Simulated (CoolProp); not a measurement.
A single-stage vapour-compression cycle with the fluid: evaporating at 311.15 K (dew point), condensing at 367.15 K (bubble point), superheat 0 K, subcooling 0 K, compressor efficiency 0.9, no pressure losses. The same conditions are run with several fluids, on thermodynamics alone (safety and materials aside).

Values from CoolProp's reference Helmholtz-energy equation of state of each fluid (n-heptane: Span 2003; R1234ze(E): Thol 2016; R236EA: Rui 2013; dimethyl ether: Wu 2011; R1336mzz(E): Akasaka 2023; dimethyl carbonate: Zhou 2011).

```json
[
 {"fluid": "n-heptane", "cooling COP": "3.76", "pressure ratio": "7.89", "discharge temperature (K)": "367.2", "refrigerating effect (kJ/kg)": "222", "volumetric capacity (kJ/m³)": "98.0"},
 {"fluid": "R1234ze(E)", "cooling COP": "2.57", "pressure ratio": "3.70", "discharge temperature (K)": "370.1", "refrigerating effect (kJ/kg)": "65.8", "volumetric capacity (kJ/m³)": "2530"},
 {"fluid": "R236EA", "cooling COP": "3.05", "pressure ratio": "4.36", "discharge temperature (K)": "367.1", "refrigerating effect (kJ/kg)": "72.2", "volumetric capacity (kJ/m³)": "1490"},
 {"fluid": "dimethyl ether", "cooling COP": "3.37", "pressure ratio": "3.48", "discharge temperature (K)": "379.4", "refrigerating effect (kJ/kg)": "224", "volumetric capacity (kJ/m³)": "3970"},
 {"fluid": "R1336mzz(E)", "cooling COP": "2.89", "pressure ratio": "4.40", "discharge temperature (K)": "367.1", "refrigerating effect (kJ/kg)": "62.2", "volumetric capacity (kJ/m³)": "1320"},
 {"fluid": "dimethyl carbonate", "cooling COP": "4.21", "pressure ratio": "8.37", "discharge temperature (K)": "369.5", "refrigerating effect (kJ/kg)": "304", "volumetric capacity (kJ/m³)": "146"}
]
```

The compression ends wet for: n-heptane; R236EA; R1336mzz(E).
